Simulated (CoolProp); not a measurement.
Model: reference Helmholtz-energy equation of state, Akasaka 2012, in CoolProp.

**Question.** For CF3OCH3 (HFE-143m), give the phase and the Z, cp (kJ/(kg K)), isothermal compressibility (1/MPa) at 245 K and 781 kPa; 245 K and 3120 kPa.

**Answer.** 
- 245 K and 781 kPa: liquid; Z 0.0307, cp 1.33, isothermal compressibility 0.00216
- 245 K and 3120 kPa: liquid; Z 0.122, cp 1.33, isothermal compressibility 0.00206
